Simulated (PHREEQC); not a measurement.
PHREEQC input (ion-association model, phreeqc.dat):

```
SOLUTION 1
  temp 25
  units mol/kgw
  pH 7 charge
  P 0.12
  Na 0.12024
END
```

Output:

```
Initial solution 1.

-----------------------------Solution composition------------------------------

	Elements           Molality       Moles

	Na                1.202e-01   1.202e-01
	P                 1.200e-01   1.200e-01

----------------------------Description of solution----------------------------

                                       pH  =   4.560      Charge balance
                                       pe  =   4.000
    Specific Conductance (µS/cm,  25°C)  = 8095
                        Density (g/cm³)  =   1.00748
                               Volume (L)  =   1.00687
                        Activity of water  =   0.996
                 Ionic strength (mol/kgw)  =   1.208e-01
                       Mass of water (kg)  =   1.000e+00
                 Total alkalinity (eq/kg)  =   2.400e-04
                       Temperature (°C)  =  25.00
                  Electrical balance (eq)  =  -1.054e-09
 Percent error, 100*(Cat-|An|)/(Cat+|An|)  =  -0.00
                               Iterations  =   9
                                  Total H  = 1.112522e+02
                                  Total O  = 5.598622e+01

----------------------------Distribution of species----------------------------

                                               Log       Log       Log    mole V
   Species          Molality    Activity  Molality  Activity     Gamma  cm³/mol

   H+              3.367e-05   2.753e-05    -4.473    -4.560    -0.087      0.00
   OH-             4.901e-10   3.661e-10    -9.310    -9.436    -0.127     -3.68
   H2O             5.551e+01   9.959e-01     1.744    -0.002     0.000     18.07
H(0)          1.044e-20
   H2              5.219e-21   5.367e-21   -20.282   -20.270     0.012     28.61
Na            1.202e-01
   Na+             1.202e-01   9.308e-02    -0.920    -1.031    -0.111     -1.05
   NaHPO4-         4.870e-05   3.783e-05    -4.312    -4.422    -0.110     42.19
   NaOH            3.314e-21   3.408e-21   -20.480   -20.468     0.012     (0)
O(0)          0.000e+00
   O2              0.000e+00   0.000e+00   -51.855   -51.843     0.012     30.40
P             1.200e-01
   H2PO4-          1.190e-01   9.244e-02    -0.924    -1.034    -0.110     33.64
   HPO4-2          5.894e-04   2.085e-04    -3.230    -3.681    -0.451      7.90
   H3PO4           3.645e-04   3.747e-04    -3.438    -3.426     0.012     47.41
   NaHPO4-         4.870e-05   3.783e-05    -4.312    -4.422    -0.110     42.19
   PO4-3           4.251e-11   3.413e-12   -10.372   -11.467    -1.095    -20.68

------------------------------Saturation indices-------------------------------

  Phase               SI** log IAP   log K(298 K,   1 atm)

  H2(g)           -17.17    -20.27   -3.10  H2
  H2O(g)           -1.50     -0.00    1.50  H2O
  O2(g)           -48.95    -51.84   -2.89  O2

**For a gas, SI = log10(fugacity). Fugacity = pressure * phi / 1 atm.
  For ideal gases, phi = 1.
```

Precipitation was switched off in this run. Rows of some solids may be left out of the saturation table. The pe isn't typed and stays at its default of 4, so the indices of metals, sulfur and redox gases mean little.
